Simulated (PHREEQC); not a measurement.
Consider water at 10 °C with 0.00145 mol Al2(SO4)3, 0.07 mol CuCl2 and 9e-05 mol NaCl per kg of water. Closed to the air; pH follows from the charge balance.

The numbers come from PHREEQC with the ion-association model, phreeqc.dat.

### Question
Give the saturation index SI = log(IAP/K) of Gibbsite (Al(OH)3), Al(OH)3(a) (Al(OH)3), before anything precipitates. Which could form?

### Answer
Gibbsite +0.19; Al(OH)3(a) -2.64. Supersaturated: Gibbsite. (pH 4.24.)

Away from 25 °C the constants follow the database's enthalpies or fits; those with neither stay at their 25 °C values.
